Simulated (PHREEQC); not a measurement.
PHREEQC input (ion-association model, wateq4f.dat):

```
SOLUTION 1
  temp 25
  units mol/kgw
  pH 7 charge
  Cl 0.188
  Cu(2) 0.039
  K 0.11
END
```

Output (species under 1e-08 mol/kgw left out):

```
Initial solution 1.

-----------------------------Solution composition------------------------------

	Elements           Molality       Moles

	Cl                1.880e-01   1.880e-01
	Cu(2)             3.900e-02   3.900e-02
	K                 1.100e-01   1.100e-01

----------------------------Description of solution----------------------------

                                       pH  =   4.508      Charge balance
                                       pe  =   4.000
                        Activity of water  =   0.994
                 Ionic strength (mol/kgw)  =   2.158e-01
                       Mass of water (kg)  =   1.000e+00
                 Total alkalinity (eq/kg)  =   1.480e-14
                       Temperature (°C)  =  25.00
                  Electrical balance (eq)  =   2.768e-14
 Percent error, 100*(Cat-|An|)/(Cat+|An|)  =   0.00
                               Iterations  =   8
                                  Total H  = 1.110125e+02
                                  Total O  = 5.550626e+01

----------------------------Distribution of species----------------------------

                                               Log       Log       Log    mole V
   Species          Molality    Activity  Molality  Activity     Gamma  cm³/mol

   H+              3.906e-05   3.104e-05    -4.408    -4.508    -0.100      0.00
   H2O             5.551e+01   9.944e-01     1.744    -0.002     0.000     18.07
Cl            1.880e-01
   Cl-             1.823e-01   1.287e-01    -0.739    -0.890    -0.151     (0)
   CuCl+           5.213e-03   3.715e-03    -2.283    -2.430    -0.147     (0)
   CuCl2           2.443e-04   2.567e-04    -3.612    -3.591     0.022     (0)
   CuCl3-          1.645e-07   1.172e-07    -6.784    -6.931    -0.147     (0)
Cu(2)         3.900e-02
   Cu+2            3.350e-02   1.072e-02    -1.475    -1.970    -0.495     (0)
   CuCl+           5.213e-03   3.715e-03    -2.283    -2.430    -0.147     (0)
   CuCl2           2.443e-04   2.567e-04    -3.612    -3.591     0.022     (0)
   Cu2(OH)2+2      1.690e-05   5.163e-06    -4.772    -5.287    -0.515     (0)
   CuOH+           4.820e-06   3.435e-06    -5.317    -5.464    -0.147     (0)
   Cu(OH)2         2.188e-07   2.299e-07    -6.660    -6.638     0.022     (0)
   CuCl3-          1.645e-07   1.172e-07    -6.784    -6.931    -0.147     (0)
K             1.100e-01
   K+              1.100e-01   7.766e-02    -0.959    -1.110    -0.151     (0)

------------------------------Saturation indices-------------------------------

  Phase               SI** log IAP   log K(298 K,   1 atm)

  Atacamite         1.35      8.69    7.34  Cu2(OH)3Cl
  Cu(OH)2          -1.60      7.04    8.64  Cu(OH)2
  H2(g)           -17.02    -20.17   -3.15  H2
  H2O(g)           -1.51     -0.00    1.51  H2O
  Melanothallite   -7.48     -3.75    3.73  CuCl2
  O2(g)           -49.16    -52.05   -2.89  O2
  Tenorite         -0.58      7.04    7.62  CuO

**For a gas, SI = log10(fugacity). Fugacity = pressure * phi / 1 atm.
  For ideal gases, phi = 1.
```

Precipitation was switched off in this run. Examples of supersaturated solids here: Atacamite. Others may be too. Species that the database lacks are ignored. Rows of some solids may be left out of the saturation table. The pe isn't typed and stays at its default of 4, so the indices of metals, sulfur and redox gases mean little.
